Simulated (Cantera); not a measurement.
**Dilute partial oxidation**

A perfectly stirred reactor is fed with 1.57 % C2H6, 0.548 % O2, 97.9 % N2, equivalence ratio 10, at 1.01 bar; it is held at 1400 K, and followed from long to short residence time.

Model: GRI-Mech 3.0 (53 species, 325 reactions), integrated in Cantera. GRI-Mech 3.0 stops at C3 and has no aromatics, soot or wall deposition, so with more carbon than oxygen in the feed, carbon stays in small species such as C2H2 where larger ones or solid carbon would form.

| τ (s) | x C2H6 | x O2 | x H2O | x C2H4 | x NO | x H2 | x CH2O |
|---|---|---|---|---|---|---|---|
| 9.5 | 1.32e-5 | 5.67e-5 | 0.00419 | 0.000253 | 3.78e-10 | 0.0222 | 2.00e-7 |
| 3.6 | 2.43e-5 | 9.76e-5 | 0.00428 | 0.000318 | 7.14e-10 | 0.0224 | 3.64e-7 |
| 1.4 | 4.24e-5 | 0.000158 | 0.00427 | 0.000421 | 1.29e-9 | 0.0228 | 6.31e-7 |
| 0.53 | 7.49e-5 | 0.000253 | 0.00418 | 0.000591 | 2.30e-9 | 0.0232 | 1.12e-6 |
| 0.20 | 0.000135 | 0.000403 | 0.00399 | 0.000878 | 3.91e-9 | 0.0232 | 2.08e-6 |
| 0.078 | 0.000246 | 0.000627 | 0.00370 | 0.00136 | 6.02e-9 | 0.0228 | 4.01e-6 |
| 0.030 | 0.000473 | 0.000967 | 0.00328 | 0.00218 | 8.29e-9 | 0.0218 | 8.29e-6 |
| 0.011 | 0.000982 | 0.00149 | 0.00276 | 0.00357 | 9.92e-9 | 0.0197 | 1.85e-5 |
| 0.0043 | 0.00201 | 0.00223 | 0.00223 | 0.00524 | 9.60e-9 | 0.0166 | 3.88e-5 |
| 0.0017 | 0.00412 | 0.00331 | 0.00160 | 0.00645 | 6.33e-9 | 0.0123 | 7.25e-5 |
| 0.00063 | 0.00823 | 0.00460 | 0.000777 | 0.00548 | 1.92e-9 | 0.00680 | 9.29e-5 |
x: mole fraction; the columns are a selection and need not sum to one.
